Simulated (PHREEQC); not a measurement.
PHREEQC input (ion-association model, wateq4f.dat):

```
SOLUTION_SPECIES
  PO4-3 + 3H+ = H3PO4  # constants of phreeqc.dat
    -log_k 21.721
    -delta_h -10.1 kJ
SOLUTION 1
  temp 25
  units mol/kgw
  pH 7 charge
  P 0.17
  Na 0.51
END
```

Output (species under 1e-08 mol/kgw left out):

```
Initial solution 1.

-----------------------------Solution composition------------------------------

	Elements           Molality       Moles

	Na                5.100e-01   5.100e-01
	P                 1.700e-01   1.700e-01

----------------------------Description of solution----------------------------

                                       pH  =  12.194      Charge balance
                                       pe  =   4.000
                        Activity of water  =   0.988
                 Ionic strength (mol/kgw)  =   9.586e-01
                       Mass of water (kg)  =   1.000e+00
                 Total alkalinity (eq/kg)  =   3.400e-01
                       Temperature (°C)  =  25.00
                  Electrical balance (eq)  =   5.800e-13
 Percent error, 100*(Cat-|An|)/(Cat+|An|)  =   0.00
                               Iterations  =  11
                                  Total H  = 1.110656e+02
                                  Total O  = 5.621279e+01

----------------------------Distribution of species----------------------------

                                               Log       Log       Log    mole V
   Species          Molality    Activity  Molality  Activity     Gamma  cm³/mol

   OH-             2.657e-02   1.547e-02    -1.576    -1.811    -0.235     (0)
   H2O             5.551e+01   9.881e-01     1.744    -0.005     0.000     18.07
Na            5.100e-01
   Na+             5.059e-01   3.610e-01    -0.296    -0.442    -0.146     (0)
   NaHPO4-         4.124e-03   2.709e-03    -2.385    -2.567    -0.182     (0)
P             1.700e-01
   PO4-3           1.434e-01   2.713e-03    -0.843    -2.567    -1.723     (0)
   HPO4-2          2.245e-02   3.848e-03    -1.649    -2.415    -0.766     (0)
   NaHPO4-         4.124e-03   2.709e-03    -2.385    -2.567    -0.182     (0)
   H2PO4-          6.033e-08   3.963e-08    -7.219    -7.402    -0.182     (0)

------------------------------Saturation indices-------------------------------

  Phase               SI** log IAP   log K(298 K,   1 atm)

  H2(g)           -32.39    -35.54   -3.15  H2
  H2O(g)           -1.52     -0.01    1.51  H2O
  O2(g)           -18.42    -21.31   -2.89  O2

**For a gas, SI = log10(fugacity). Fugacity = pressure * phi / 1 atm.
  For ideal gases, phi = 1.
```

No solid was allowed to form. Caution: at this ionic strength the ion-association model is outside its range; a Pitzer model would be the better tool where its parameters exist. H3PO4, which wateq4f.dat lacks, is added to it with the constant of phreeqc.dat. Rows of some solids may be left out of the saturation table. The pe isn't typed and stays at its default of 4, so the indices of metals, sulfur and redox gases mean little.
